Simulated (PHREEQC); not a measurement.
0.036 mol of Pyrite (FeS2) reacts with 1 kg of water at 25 °C by the database's rate law, with log area 0.6 (m² per mol), exponents 0.67, 0.5 (O2) and -0.11 (H+). Oxygen is held at 0.21 atm. No CO2 enters from the air. Solids allowed: Hematite. Others were left out.

Model: ion-association model, phreeqc.dat, run in PHREEQC.

```json
[
 {"time (s)": "6250000", "pH": "3.07", "dissolved Fe (mol/kgw)": "1.05e-10", "dissolved S (mol/kgw)": "0.000454", "Hematite (mol)": "0.000113"},
 {"time (s)": "1.25e7", "pH": "2.82", "dissolved Fe (mol/kgw)": "5.21e-10", "dissolved S (mol/kgw)": "0.000847", "Hematite (mol)": "0.000212"},
 {"time (s)": "1.88e7", "pH": "2.67", "dissolved Fe (mol/kgw)": "1.52e-9", "dissolved S (mol/kgw)": "0.00122", "Hematite (mol)": "0.000305"},
 {"time (s)": "2.50e7", "pH": "2.57", "dissolved Fe (mol/kgw)": "3.36e-9", "dissolved S (mol/kgw)": "0.00158", "Hematite (mol)": "0.000395"},
 {"time (s)": "3.12e7", "pH": "2.49", "dissolved Fe (mol/kgw)": "6.32e-9", "dissolved S (mol/kgw)": "0.00193", "Hematite (mol)": "0.000482"},
 {"time (s)": "3.75e7", "pH": "2.43", "dissolved Fe (mol/kgw)": "1.06e-8", "dissolved S (mol/kgw)": "0.00227", "Hematite (mol)": "0.000568"},
 {"time (s)": "4.38e7", "pH": "2.37", "dissolved Fe (mol/kgw)": "1.66e-8", "dissolved S (mol/kgw)": "0.00261", "Hematite (mol)": "0.000652"},
 {"time (s)": "5.00e7", "pH": "2.33", "dissolved Fe (mol/kgw)": "2.43e-8", "dissolved S (mol/kgw)": "0.00294", "Hematite (mol)": "0.000735"},
 {"time (s)": "5.62e7", "pH": "2.29", "dissolved Fe (mol/kgw)": "3.41e-8", "dissolved S (mol/kgw)": "0.00327", "Hematite (mol)": "0.000817"},
 {"time (s)": "6.25e7", "pH": "2.25", "dissolved Fe (mol/kgw)": "4.60e-8", "dissolved S (mol/kgw)": "0.00359", "Hematite (mol)": "0.000897"},
 {"time (s)": "6.88e7", "pH": "2.22", "dissolved Fe (mol/kgw)": "6.04e-8", "dissolved S (mol/kgw)": "0.00391", "Hematite (mol)": "0.000977"},
 {"time (s)": "7.50e7", "pH": "2.19", "dissolved Fe (mol/kgw)": "7.74e-8", "dissolved S (mol/kgw)": "0.00422", "Hematite (mol)": "0.00106"},
 {"time (s)": "8.12e7", "pH": "2.16", "dissolved Fe (mol/kgw)": "9.71e-8", "dissolved S (mol/kgw)": "0.00453", "Hematite (mol)": "0.00113"},
 {"time (s)": "8.75e7", "pH": "2.14", "dissolved Fe (mol/kgw)": "1.20e-7", "dissolved S (mol/kgw)": "0.00484", "Hematite (mol)": "0.00121"},
 {"time (s)": "9.38e7", "pH": "2.11", "dissolved Fe (mol/kgw)": "1.46e-7", "dissolved S (mol/kgw)": "0.00515", "Hematite (mol)": "0.00129"},
 {"time (s)": "1.00e8", "pH": "2.09", "dissolved Fe (mol/kgw)": "1.75e-7", "dissolved S (mol/kgw)": "0.00545", "Hematite (mol)": "0.00136"}
]
```

Hematite from the start (pH 3.07).
